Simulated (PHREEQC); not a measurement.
Predominance of As at 25 °C: total As 0.004 mol/kgw, Br 0.0077, in an inert sodium salt; pH is set by adding NaOH or an inert acid, and the ionic strength runs from 0.036 to 0.19 mol/kgw over the map. No CO2 enters from the air. The second axis is pe, inside the stability field of water, with full redox equilibrium. The run lets Arsenolite, As_native precipitate or redissolve, and no other solid.  Each point names the form that holds most of the As.

The numbers come from PHREEQC with the ion-association model, wateq4f.dat.

### Question
Which form predominates at each of these points? (1) pH 13, pe -5 (Eh -0.30 V); (2) pH 1, pe 4 (Eh 0.24 V); (3) pH 10, pe 0 (Eh 0.00 V); (4) pH 1, pe 11 (Eh 0.65 V); (5) pH 5, pe 9 (Eh 0.53 V); (6) pH 5, pe 12 (Eh 0.71 V); (7) pH 5, pe -3 (Eh -0.18 V).

### Answer
(1) AsO4-3; (2) H3AsO3 (aq); (3) HAsO4-2; (4) H3AsO4 (aq); (5) H2AsO4-; (6) H2AsO4-; (7) As_native (solid).

Phases and species missing from the database can't appear, and slow reactions may keep a real system off this map.  Bromine and chlorine redox is not in the database.
